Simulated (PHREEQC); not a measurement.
PHREEQC input (ion-association model, phreeqc.dat):

```
SOLUTION 1
  temp 25
  units mol/kgw
  pH 7 charge
  C(4) 0.0144
  N(-3) 0.0144
END
```

Output (species under 1e-12 mol/kgw left out):

```
Initial solution 1.

-----------------------------Solution composition------------------------------

	Elements           Molality       Moles

	C(4)              1.440e-02   1.440e-02
	N(-3)             1.440e-02   1.440e-02

----------------------------Description of solution----------------------------

                                       pH  =   7.772      Charge balance
                                       pe  =   4.000
    Specific Conductance (µS/cm,  25°C)  = 1531
                        Density (g/cm³)  =   0.99755
                               Volume (L)  =   1.00359
                        Activity of water  =   1.000
                 Ionic strength (mol/kgw)  =   1.404e-02
                       Mass of water (kg)  =   1.000e+00
                 Total alkalinity (eq/kg)  =   1.440e-02
                       Total CO2 (mol/kg)  =   1.440e-02
                       Temperature (°C)  =  25.00
                  Electrical balance (eq)  =  -1.910e-18
 Percent error, 100*(Cat-|An|)/(Cat+|An|)  =  -0.00
                               Iterations  =   5
                                  Total H  = 1.110835e+02
                                  Total O  = 5.554895e+01

----------------------------Distribution of species----------------------------

                                               Log       Log       Log    mole V
   Species          Molality    Activity  Molality  Activity     Gamma  cm³/mol

   OH-             6.763e-07   5.984e-07    -6.170    -6.223    -0.053     -4.01
   H+              1.874e-08   1.691e-08    -7.727    -7.772    -0.045      0.00
   H2O             5.551e+01   9.995e-01     1.744    -0.000     0.000     18.07
C(4)          1.440e-02
   HCO3-           1.388e-02   1.237e-02    -1.858    -1.908    -0.050     24.80
   CO2             4.689e-04   4.704e-04    -3.329    -3.327     0.001     34.43
   CO3-2           5.435e-05   3.431e-05    -4.265    -4.465    -0.200     -4.94
   (CO2)2          4.049e-09   4.062e-09    -8.393    -8.391     0.001     68.87
N(-3)         1.440e-02
   NH4+            1.399e-02   1.232e-02    -1.854    -1.909    -0.055     18.04
   NH3             4.139e-04   4.153e-04    -3.383    -3.382     0.001     24.42

------------------------------Saturation indices-------------------------------

  Phase               SI** log IAP   log K(298 K,   1 atm)

  CO2(g)           -1.86     -3.33   -1.47  CO2
  H2(g)           -23.59    -26.69   -3.10  H2
  H2O(g)           -1.50     -0.00    1.50  H2O
  NH3(g)           -5.18     -3.38    1.80  NH3
  O2(g)           -36.10    -38.99   -2.89  O2

**For a gas, SI = log10(fugacity). Fugacity = pressure * phi / 1 atm.
  For ideal gases, phi = 1.
```

Precipitation was switched off in this run. Carbamate, which ammonia and carbonate form, is missing from the database. Rows of some solids may be left out of the saturation table. The pe isn't typed and stays at its default of 4, so the indices of metals, sulfur and redox gases mean little.
